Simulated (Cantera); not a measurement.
An isothermal, constant-pressure homogeneous reactor starts with C2H4 : O2 : N2 = 0.011 : 0.034 : 0.24 (molar parts), at 1150 K and 548 Torr.

Computed with Cantera and GRI-Mech 3.0 (53 species, 325 reactions). GRI-Mech 3.0 was tuned for natural gas; its chemistry of ethylene as a main component is partial and can be far from experiment. The temperature is held fixed by assumption; the heat of reaction is taken as removed at once.

One state of this run: x C2H4 = <1e-12; x O2 = 0.00416; x HCO = 2.17e-10; x H2O = 0.0768; x CH4 = <1e-12. x: mole fraction; the columns are a selection and need not sum to one.

Q: Which value of t (s) does it belong to?
(A) 0.00189
(B) 0.0176
(C) 0.00398
(D) 0.000900

A: B, 0.0176
